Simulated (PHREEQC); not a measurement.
TMAH is added in steps, without added water, to 1 kg of water holding 0.0062 mol NH4HF2, 9.9e-05 mol (NH4)2SiF6, 0.15 mol H3PO4 and 3.6e-05 mol H2SO4, at 25 °C. Oxygen is held at 0.21 atm. The system is closed to CO2. Solids allowed: SiO2(a). Others were left out.

Base run: PHREEQC, ion-association model, wateq4f.dat. Each further column changes one thing. The table gives F- (mol/kgw).

```csv
TMAH added (mol),base,(NH4)2SiF6 replaced by NH3 at the same molality,H3PO4 from 0.15 to 0.015 mol/kgw,0.013 mol/kgw RbCl added,no solid may form
0,0.000353,0.000354,0.00166,0.000362,0.000353
0.0525,0.000936,0.000938,0.0130,0.000944,0.000936
0.105,0.00272,0.00272,0.0130,0.00272,0.00272
0.1313,0.00534,0.00535,0.0130,0.00535,0.00534
0.1837,0.0129,0.0123,0.0130,0.0129,0.0129
0.2362,0.0129,0.0123,0.0130,0.0129,0.0129
0.2888,0.0129,0.0123,0.0130,0.0129,0.0129
0.315,0.0129,0.0123,0.0130,0.0129,0.0129
0.3675,0.0129,0.0123,0.0130,0.0129,0.0129
0.42,0.0129,0.0123,0.0130,0.0129,0.0129
```

The ionic strength passes 0.7 mol/kgw, the rough limit of the ion-association models, in part of: base; (NH4)2SiF6 replaced by NH3 at the same molality; 0.013 mol/kgw RbCl added; no solid may form. (CH3)4N+ isn't in the database: it is added as a free cation with an ion size of 4 Å. wateq4f.dat counts part of the HF as a dimer, H2F2, which phreeqc.dat doesn't know; its constant is uncertain. H3PO4, which wateq4f.dat lacks, is added to it with the constant of phreeqc.dat. SiF6-2 is the database's only silicon fluoride.
